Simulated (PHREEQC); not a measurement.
Polishing slurry liquid

A solution holds 1.5 mmol/kgw HNO3, 15 mmol/kgw K2SO4 and 1 mmol/kgw CO2, at 50 °C. Closed to the air; pH follows from the charge balance.

Model: ion-association model, phreeqc.dat, run in PHREEQC.

Each row changes one thing in this solution. This is a speciation only: nothing precipitates in the calculation.

| case | pH | ionic strength (mol/kgw) | HCO3- (mol/kgw) | (CO2)2 (mol/kgw) |
|---|---|---|---|---|
| as made | 3.21 | 0.0415 | 1.01e-6 | 3.78e-8 |
| K2SO4 left out | 2.84 | 0.00150 | 3.77e-7 | 3.75e-8 |
| CO2 from 0.001 to 0.0001 mol/kgw | 3.21 | 0.0415 | 1.02e-7 | 3.78e-10 |
| K2SO4 from 0.015 to 0.003 mol/kgw | 2.98 | 0.00960 | 5.47e-7 | 3.76e-8 |
| HNO3 from 0.0015 to 0.0075 mol/kgw | 2.46 | 0.0428 | 1.83e-7 | 3.79e-8 |
| temperature from 50 to 60 °C | 3.26 | 0.0410 | 1.14e-6 | 4.76e-8 |
| temperature from 50 to 65 °C | 3.29 | 0.0407 | 1.21e-6 | 5.29e-8 |
| K2SO4 replaced by KHCO3 at the same molality | 6.96 | 0.0150 | 0.0135 | 2.38e-7 |
| 0.0047 mol/kgw Sr(NO3)2 added | 3.18 | 0.0493 | 9.54e-7 | 3.79e-8 |

Some of these states are supersaturated (in Celestite, for instance). Constants without temperature data keep their 25 °C values here.
